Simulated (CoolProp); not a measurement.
R1234yf at 293.15 K and 3.65 MPa is throttled through a valve to 0.613 MPa with no heat exchange. Each further row changes one setting.

Computed with CoolProp (reference Helmholtz-energy equation of state, Lemmon 2022).

| case | temperature change (K) | final phase | final density (kg/m³) |
|---|---|---|---|
| as stated | +0.2 | liquid | 1110 |
| outlet pressure 0.184 MPa | -35.0 | two-phase, vapour fraction 0.267 | 38.4 |
| outlet pressure 0.797 MPa | +0.2 | liquid | 1110 |
